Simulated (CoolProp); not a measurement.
The fluid at 293.15 K and 0.302 MPa is throttled through a valve to 0.102 MPa with no heat exchange. The same conditions are run with several fluids, on thermodynamics alone (safety and materials aside).

Values from CoolProp's reference Helmholtz-energy equation of state of each fluid (isohexane: Lemmon 2006; cyclohexane: Zhou 2014; n-octane: Beckmüller 2019; acetone: Lemmon 2006; the fluoroketone C6F12O (FK-5-1-12): McLinden 2015).

```json
[
 {"fluid": "isohexane", "final density (kg/m³)": "___"},
 {"fluid": "cyclohexane", "final density (kg/m³)": "___"},
 {"fluid": "n-octane", "final density (kg/m³)": "___"},
 {"fluid": "acetone", "final density (kg/m³)": "___"},
 {"fluid": "the fluoroketone C6F12O (FK-5-1-12)", "final density (kg/m³)": "___"}
]
```

Question: Complete the blanks.

Answer: 
- isohexane, final density (kg/m³): 653
- cyclohexane, final density (kg/m³): 779
- n-octane, final density (kg/m³): 703
- acetone, final density (kg/m³): 790
- the fluoroketone C6F12O (FK-5-1-12), final density (kg/m³): 1620
